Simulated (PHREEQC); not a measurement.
0.044 mol of Quartz (SiO2) reacts with 1 kg of water holding 0.028 mol/kgw NaCl at 25 °C by the database's rate law, with 2.6 m² per mol, salt factor 35. O2 is buffered at 0.21 atm. No CO2 enters from the air. Solids allowed: Halite. Others were left out.

Base run: PHREEQC, ion-association model, phreeqc.dat. Each further column changes one thing. The table gives dissolved Si (mol/kgw).

| time (s) | base | surface area ten times larger | temperature from 25 to 40 °C |
|---|---|---|---|
| 9000 | 7.32e-10 | 7.32e-9 | 4.17e-9 |
| 22600 | 1.84e-9 | 1.84e-8 | 1.05e-8 |
| 35800 | 2.91e-9 | 2.91e-8 | 1.66e-8 |
| 56800 | 4.62e-9 | 4.62e-8 | 2.63e-8 |
| 143000 | 1.16e-8 | 1.16e-7 | 6.62e-8 |
| 358000 | 2.91e-8 | 2.91e-7 | 1.66e-7 |
| 568000 | 4.62e-8 | 4.61e-7 | 2.63e-7 |
| 900000 | 7.32e-8 | 7.29e-7 | 4.16e-7 |
| 2260000 | 1.84e-7 | 1.82e-6 | 1.04e-6 |
| 5680000 | 4.61e-7 | 4.52e-6 | 2.61e-6 |
| 9000000 | 7.29e-7 | 7.07e-6 | 4.11e-6 |

 Constants without temperature data keep their 25 °C values here.
